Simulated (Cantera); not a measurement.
A closed system holds: 1 mol Ti(OiPr)4, 3.9 mol CH4, 240 mol N2, held at 10000 Pa.

These are equilibrium values from Cantera (NASA tables, ideal gas, pure condensed phases), not measurements of a reactor. Candidate condensed phases: C, C6H6, C7H8, C8H18, H2O, Ti, TiC, TiN, TiO, TiO2, Ti2O3, Ti3O5, Ti4O7; 139 gas species. The feed counts by its element totals alone. TiC: taken at fixed stoichiometry. Kinetics and transport are ignored.

**Question.** At 1400 °C, list the 5 most abundant gas species with their mole fractions, and the condensed phases.

**Answer.** N2 0.902, H2 0.0815, CO 0.0150, HCN 0.000855, H 0.000103. Condensed: C(graphite) + TiC(s).
